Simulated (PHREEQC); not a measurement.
Part of a PHREEQC output (ion-association model, phreeqc.dat) (species under 1e-09 mol/kgw left out):

```
Initial solution 1.

-----------------------------Solution composition------------------------------

	Elements           Molality       Moles

	Cl                2.200e-03   2.200e-03
	Mg                1.100e-03   1.100e-03
	Na                8.600e-04   8.600e-04
	S(6)              4.300e-04   4.300e-04
	Si                6.800e-07   6.800e-07

----------------------------Description of solution----------------------------

                                       pH  =   6.946      Charge balance
                                       pe  =   4.000
    Specific Conductance (µS/cm,  25°C)  = 355
                        Density (g/cm³)  =   0.99719
                               Volume (L)  =   1.00299
                        Activity of water  =   1.000
                 Ionic strength (mol/kgw)  =   4.376e-03
                       Mass of water (kg)  =   1.000e+00
                 Total alkalinity (eq/kg)  =  -9.352e-20
                       Temperature (°C)  =  25.00
                  Electrical balance (eq)  =   4.592e-15
 Percent error, 100*(Cat-|An|)/(Cat+|An|)  =   0.00
                               Iterations  =   4
                                  Total H  = 1.110124e+02
                                  Total O  = 5.550794e+01

----------------------------Distribution of species----------------------------

                                               Log       Log       Log    mole V
   Species          Molality    Activity  Molality  Activity     Gamma  cm³/mol

   H+              1.209e-07   1.133e-07    -6.918    -6.946    -0.028      0.00
   OH-             9.603e-08   8.934e-08    -7.018    -7.049    -0.031     -4.07
   H2O             5.551e+01   9.999e-01     1.744    -0.000     0.000     18.07
Cl            2.200e-03
   Cl-             2.200e-03   2.048e-03    -2.658    -2.689    -0.031     18.11
Mg            1.100e-03
   Mg+2            1.047e-03   7.949e-04    -2.980    -3.100    -0.120    -21.71
   MgSO4           5.285e-05   5.291e-05    -4.277    -4.276     0.000      5.84
   MgOH+           2.727e-08   2.548e-08    -7.564    -7.594    -0.030     (0)
Na            8.600e-04
   Na+             8.588e-04   8.003e-04    -3.066    -3.097    -0.031     -1.43
   NaSO4-          1.221e-06   1.139e-06    -5.913    -5.944    -0.030     14.03
S(6)          4.300e-04
   SO4-2           3.759e-04   2.839e-04    -3.425    -3.547    -0.122     14.64
   MgSO4           5.285e-05   5.291e-05    -4.277    -4.276     0.000      5.84
   NaSO4-          1.221e-06   1.139e-06    -5.913    -5.944    -0.030     14.03
   HSO4-           3.358e-09   3.127e-09    -8.474    -8.505    -0.031     40.31
Si            6.800e-07
   H4SiO4          6.790e-07   6.797e-07    -6.168    -6.168     0.000     52.08

------------------------------Saturation indices-------------------------------

  Phase               SI** log IAP   log K(298 K,   1 atm)

  Chalcedony       -2.62     -6.17   -3.55  SiO2
  Chrysotile      -12.16     20.04   32.20  Mg3Si2O5(OH)4
  H2(g)           -21.94    -25.04   -3.10  H2
  H2O(g)           -1.50     -0.00    1.50  H2O
  Halite           -7.36     -5.79    1.57  NaCl
  O2(g)           -39.40    -42.30   -2.89  O2
  Quartz           -2.19     -6.17   -3.98  SiO2
  Sepiolite       -12.68      3.08   15.76  Mg2Si3O7.5OH:3H2O
  Sepiolite(d)    -15.58      3.08   18.66  Mg2Si3O7.5OH:3H2O
  SiO2(a)          -3.46     -6.17   -2.71  SiO2
  Talc            -13.69      7.71   21.40  Mg3Si4O10(OH)2

**For a gas, SI = log10(fugacity). Fugacity = pressure * phi / 1 atm.
  For ideal gases, phi = 1.
```

Task: What share of the S does its main species hold, and what mean charge does dissolved S carry?

Result: SO4-2 holds 87 % of the S; over all its species the charge per S is -1.75.

Precipitation was switched off in this run. Species that the database lacks are ignored. Rows of some solids may be left out of the saturation table. The pe isn't typed and stays at its default of 4, so the indices of metals, sulfur and redox gases mean little.
